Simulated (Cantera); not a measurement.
Source: NASA polynomial tables (part measured, part estimated), evaluated in Cantera. Values are per mole of reaction as written; species without (g) are pure solids or liquids, kept so even where they would boil at 1 bar.

Question: Between 775 and 925 K, where is each reaction favourable under standard conditions?
- 2 CrN + 5 O(g) → 2 NO(g) + Cr₂O₃

Answer: 
- 2 CrN + 5 O(g) → 2 NO(g) + Cr₂O₃: ΔG° is -1663 kJ at 775 K and -1602 kJ at 925 K; it stays negative (K > 1). ΔH° is -1979 kJ and ΔS° -408 J/K at 925 K.
